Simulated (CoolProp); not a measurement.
A single-stage vapour-compression cycle with the fluid: evaporating at 263.15 K (dew point), condensing at 291.15 K (bubble point), superheat 2 K, subcooling 0 K, compressor efficiency 0.65, no pressure losses. The same conditions are run with several fluids, on thermodynamics alone (safety and materials aside).

Values from CoolProp's reference Helmholtz-energy equation of state of each fluid (R1234ze(E): Thol 2016; chlorine: Thol 2021; CH3F (R41): Lemmon 2006; hydrogen chloride: Thol 2018; n-perfluorobutane: Gao 2022; R1233zd(E): Akasaka 2022).

| fluid | cooling COP | pressure ratio | discharge temperature (K) | refrigerating effect (kJ/kg) | volumetric capacity (kJ/m³) |
|---|---|---|---|---|---|
| R1234ze(E) | 5.37 | 2.72 | 303.3 | 155 | 1250 |
| chlorine | 5.45 | 2.44 | 361.0 | 246 | 2180 |
| CH3F (R41) | 4.71 | 2.10 | 327.8 | 290 | 8900 |
| hydrogen chloride | 4.78 | 2.04 | 339.6 | 279 | 11400 |
| n-perfluorobutane | 4.92 | 2.92 | 291.1 | 70.6 | 575 |
| R1233zd(E) | 5.56 | 3.29 | 308.8 | 177 | 326 |

The compression ends wet for: n-perfluorobutane.
